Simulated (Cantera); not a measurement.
A closed system holds: 1 mol CsF, 0.32 mol H₂O, 0.56 mol H₂.

Method: chemical equilibrium by Gibbs-energy minimisation in Cantera with the NASA 1993 tables (ideal gas, pure condensed phases). Candidate condensed phases: Cs, CsF, CsOH, H₂O; 30 gas species. Kinetics and transport are ignored.

Stable condensed phases, one row left out:

```
T in K \ P in Pa
           0.10   0.72    5.2     37    270   1900  14000 100000
   2173       A      A      A      A      A      A      A      A
   2073       A      A      A      A      A      A      A      A
   1973       A      A      A      A      A      A      A      A
   1873       A      A      A      A      A      A      A      A
   1773       A      A      A      A      A      A      A      A
   1673       A      A      A      A      A      A      A      A
   1573       A      A      A      A      A      A      A      A
   1473       A      A      A      A      A      A      A      A
   1273       A      A      A      A      A      A      A      B
   1173       A      A      A      A      A      A      B      B
```

A: gas only; B: CsF.

### Question
Give the row for 1373 K.

### Answer
0.10: gas only; 0.72: gas only; 5.2: gas only; 37: gas only; 270: gas only; 1900: gas only; 14000: gas only; 100000: CsF.
